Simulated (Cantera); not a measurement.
A closed system holds: 1 mol C₂H₄, 8.5 mol H₂, 13 mol N₂, 0.034 mol O₂, equilibrated at 1398 K and 9.80 mbar.

Equilibrium computed with Cantera from the NASA thermochemical tables; the gas is ideal and each condensed phase is pure. Equilibrium is a limit: real reactors are often held back by kinetics, nucleation or transport.

| species | before | after |
|---|---|---|
| N₂ | 0.551 | 0.553 |
| H₂ | 0.445 | 0.446 |
| CO | 0.00289 | 0.000689 |
| HCN | 0.000242 | 0.000242 |
| H | 3.19e-5 | 3.19e-5 |
| C(graphite), mol | 1.93 | 1.98 |
Gas species are given as mole fractions.

### Question
What was changed between the two runs?
(A) temperature from 1398 K to 1675 K
(B) temperature from 1398 K to 2450 K
(C) temperature from 1398 K to 675 K
(D) O₂ from 0.034 to 0.0081 mol

### Answer
D, O₂ from 0.034 to 0.0081 mol
